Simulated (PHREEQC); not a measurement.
Part of a PHREEQC output (ion-association model, wateq4f.dat) (species under 1e-09 mol/kgw left out):

```
Initial solution 1.

-----------------------------Solution composition------------------------------

	Elements           Molality       Moles

	Cs                2.600e-03   2.600e-03
	F                 7.190e-02   7.190e-02
	Si                1.100e-02   1.100e-02

----------------------------Description of solution----------------------------

                                       pH  =   1.773      Charge balance
                                       pe  =   4.000
                        Activity of water  =   0.999
                 Ionic strength (mol/kgw)  =   3.280e-02
                       Mass of water (kg)  =   1.000e+00
                 Total alkalinity (eq/kg)  =  -6.930e-02
                       Temperature (°C)  =  25.00
                  Electrical balance (eq)  =   1.621e-12
 Percent error, 100*(Cat-|An|)/(Cat+|An|)  =   0.00
                               Iterations  =  13
                                  Total H  = 1.110391e+02
                                  Total O  = 5.550689e+01

----------------------------Distribution of species----------------------------

                                               Log       Log       Log    mole V
   Species          Molality    Activity  Molality  Activity     Gamma  cm³/mol

   H+              1.937e-02   1.687e-02    -1.713    -1.773    -0.060      0.00
   H2O             5.551e+01   9.993e-01     1.744    -0.000     0.000     18.07
Cs            2.600e-03
   Cs+             2.600e-03   2.197e-03    -2.585    -2.658    -0.073     (0)
F             7.190e-02
   SiF6-2          1.083e-02   5.622e-03    -1.965    -2.250    -0.285     (0)
   HF              6.380e-03   6.428e-03    -2.195    -2.192     0.003     (0)
   F-              3.030e-04   2.541e-04    -3.518    -3.595    -0.076     (0)
   H2F2            1.069e-04   1.077e-04    -3.971    -3.968     0.003     (0)
   HF2-            7.475e-06   6.268e-06    -5.126    -5.203    -0.076     (0)
Si            1.100e-02
   SiF6-2          1.083e-02   5.622e-03    -1.965    -2.250    -0.285     (0)
   H4SiO4          1.686e-04   1.699e-04    -3.773    -3.770     0.003     (0)

------------------------------Saturation indices-------------------------------

  Phase               SI** log IAP   log K(298 K,   1 atm)

  Chalcedony       -0.22     -3.77   -3.55  SiO2
  Cristobalite     -0.18     -3.77   -3.59  SiO2
  H2(g)           -11.55    -14.70   -3.15  H2
  H2O(g)           -1.51     -0.00    1.51  H2O
  O2(g)           -60.10    -62.99   -2.89  O2
  Quartz            0.21     -3.77   -3.98  SiO2
  Silicagel        -0.75     -3.77   -3.02  SiO2
  SiO2(a)          -1.06     -3.77   -2.71  SiO2

**For a gas, SI = log10(fugacity). Fugacity = pressure * phi / 1 atm.
  For ideal gases, phi = 1.
```

Q: What share of the F does its main species hold, and what mean charge does dissolved F carry?

A: SiF6-2 holds 90 % of the F; over all its species the charge per F is -0.31.

Precipitation was switched off in this run. The solution is supersaturated, for example in Quartz (slow to form), so a real one may precipitate; this is no full list. SiF6-2 is the database's only silicon fluoride. Rows of some solids may be left out of the saturation table. The pe isn't typed and stays at its default of 4, so the indices of metals, sulfur and redox gases mean little.
